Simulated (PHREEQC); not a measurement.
A solution holds 0.041 mol MnSO4, 0.046 mol ZnCl2 and 0.00011 mol Na2SO4 per kg of water, at 20 °C. Closed to the air; pH follows from the charge balance.

Computed with PHREEQC (ion-association model, wateq4f.dat).

**Question.** Give the saturation index SI = log(IAP/K) of Zn(OH)2-e (Zn(OH)2), Zincite(c) (ZnO), Zn(OH)2-a (Zn(OH)2), Goslarite (ZnSO4:7H2O), before anything precipitates. Which could form?

**Answer.** Zn(OH)2-e -2.70; Zincite(c) -2.61; Zn(OH)2-a -3.65; Goslarite -2.28. All of them are undersaturated. (pH 5.40.)
